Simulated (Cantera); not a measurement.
Cantera with NASA thermochemical tables; ideal gases at 1 bar, condensed phases pure. Values are per mole of reaction as written; species without (g) are pure solids or liquids, kept so even where they would boil at 1 bar.

Problem. Between 300 and 1323 K, where is each reaction favourable under standard conditions?
- 4 KOH + 8 CO(g) → 4 K + C2H4(g) + 6 CO2(g)

Solution. 
- 4 KOH + 8 CO(g) → 4 K + C2H4(g) + 6 CO2(g): ΔG° is 315 kJ at 300 K and 584 kJ at 1323 K; it stays positive (K < 1). ΔH° is 153 kJ and ΔS° -326 J/K at 1323 K.
